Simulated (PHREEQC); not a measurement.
Part of a PHREEQC output (ion-association model, phreeqc.dat) (species under 1e-09 mol/kgw left out):

```
Initial solution 1.

-----------------------------Solution composition------------------------------

	Elements           Molality       Moles

	Cu(2)             3.000e-04   3.000e-04
	K                 3.800e-05   3.800e-05
	S(6)              6.390e-04   6.390e-04

----------------------------Description of solution----------------------------

                                       pH  =   3.269      Charge balance
                                       pe  =   4.000
    Specific Conductance (µS/cm,  70°C)  = 673
                        Density (g/cm³)  =   0.97783
                               Volume (L)  =   1.02275
                        Activity of water  =   1.000
                 Ionic strength (mol/kgw)  =   1.964e-03
                       Mass of water (kg)  =   1.000e+00
                 Total alkalinity (eq/kg)  =  -6.400e-04
                       Temperature (°C)  =  70.00
                  Electrical balance (eq)  =   8.422e-12
 Percent error, 100*(Cat-|An|)/(Cat+|An|)  =   0.00
                               Iterations  =   6
                                  Total H  = 1.110131e+02
                                  Total O  = 5.550877e+01

----------------------------Distribution of species----------------------------

                                               Log       Log       Log    mole V
   Species          Molality    Activity  Molality  Activity     Gamma  cm³/mol

   H+              5.657e-04   5.380e-04    -3.247    -3.269    -0.022      0.00
   H2O             5.551e+01   1.000e+00     1.744    -0.000     0.000     18.43
Cu(2)         3.000e-04
   Cu+2            2.741e-04   2.224e-04    -3.562    -3.653    -0.091    -27.80
   CuSO4           2.590e-05   2.591e-05    -4.587    -4.587     0.000     16.49
   CuOH+           4.362e-09   4.134e-09    -8.360    -8.384    -0.023     (0)
K             3.800e-05
   K+              3.777e-05   3.578e-05    -4.423    -4.446    -0.023      9.85
   KSO4-           2.284e-07   2.167e-07    -6.641    -6.664    -0.023     34.12
S(6)          6.390e-04
   SO4-2           5.385e-04   4.356e-04    -3.269    -3.361    -0.092     15.69
   HSO4-           7.433e-05   7.044e-05    -4.129    -4.152    -0.023     41.39
   CuSO4           2.590e-05   2.591e-05    -4.587    -4.587     0.000     16.49
   KSO4-           2.284e-07   2.167e-07    -6.641    -6.664    -0.023     34.12

------------------------------Saturation indices-------------------------------

  Phase               SI** log IAP   log K(343 K,   1 atm)

  H2(g)           -14.72    -17.86   -3.14  H2
  H2O(g)           -0.51     -0.00    0.51  H2O
  O2(g)           -40.96    -44.05   -3.09  O2

**For a gas, SI = log10(fugacity). Fugacity = pressure * phi / 1 atm.
  For ideal gases, phi = 1.
```

Problem. What share of the Cu does its main species hold, and what mean charge does dissolved Cu carry?

Solution. Cu+2 holds 91 % of the Cu; over all its species the charge per Cu is 1.83.

Precipitation was switched off in this run. Complexes and solids missing from the database can't appear. Away from 25 °C the constants follow the database's enthalpies or fits; those with neither stay at their 25 °C values. Rows of some solids may be left out of the saturation table. The pe isn't typed and stays at its default of 4, so the indices of metals, sulfur and redox gases mean little. Solids whose constants lack an enthalpy keep their 25 °C log K in the table.
